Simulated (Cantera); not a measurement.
A Cantera script and its output.

```python
import numpy as np
import cantera as ct

gas = ct.Solution("gri30.yaml")


def delay(T, t_max=10):
    gas.TPX = T, 540000, {'C2H4': 1, 'O2': 2.14, 'N2': 8.06}
    reactor = ct.IdealGasConstPressureReactor(gas, clone=False)
    net = ct.ReactorNet([reactor])
    net.rtol, net.atol = 1e-8, 1e-16
    while net.time < t_max:
        t_old, T_old = net.time, reactor.T
        net.step()
        if reactor.T > T + 400:  # ignition: a rise of 400 K
            return t_old + (T + 400 - T_old) / (reactor.T - T_old) * (net.time - t_old)
    return np.nan


taus = []
for T in [1323, 1423, 1523, 1623, 1723, 1823]:
    taus.append(delay(T))
    print(f"T0 = {T:6g} K   tau = {taus[-1]:.4e} s")
```

It prints:

```
T0 =   1323 K   tau = 5.0896e-05 s
T0 =   1423 K   tau = 1.3253e-05 s
T0 =   1523 K   tau = 6.5118e-06 s
T0 =   1623 K   tau = 4.0589e-06 s
T0 =   1723 K   tau = 2.8360e-06 s
T0 =   1823 K   tau = 2.1158e-06 s
```

Cantera simulation using GRI-Mech 3.0 (53 species, 325 reactions); the numbers are that mechanism's predictions, not measurements. GRI-Mech 3.0 was tuned for natural gas; its chemistry of ethylene as a main component is partial and can be far from experiment.
